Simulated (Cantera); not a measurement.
Charge: 1 mol CHF3, 0.1 mol H2, at 1948 K and 1000 Pa.

Cantera equilibrium calculation (NASA polynomials, part measured and part estimated; ideal gas, pure solids and liquids). Gases not in the tables: C2F6 and larger saturated fluorocarbons. The numbers say what is thermodynamically allowed, not how fast it happens.

```json
[
 {"species": "HF", "before": "0.706", "after": "0.727"},
 {"species": "CF4", "before": "0.242", "after": "0.273"},
 {"species": "CF2", "before": "0.0352", "after": "2.37e-7"},
 {"species": "F", "before": "0.0151", "after": "2.00e-8"},
 {"species": "CF", "before": "5.37e-5", "after": "<1e-9"},
 {"species": "CF3", "before": "0.00221", "after": "1.45e-7"},
 {"species": "C(graphite), mol", "before": "0.525", "after": "0.550"}
]
```
Gas species are given as mole fractions.

Question: What was changed between the two runs?
A) CHF3 replaced by CF4
B) temperature from 1948 K to 1150 K
C) H2 from 0.1 to 1.9 mol
D) H2 from 0.1 to 0.6 mol

Answer: B, temperature from 1948 K to 1150 K
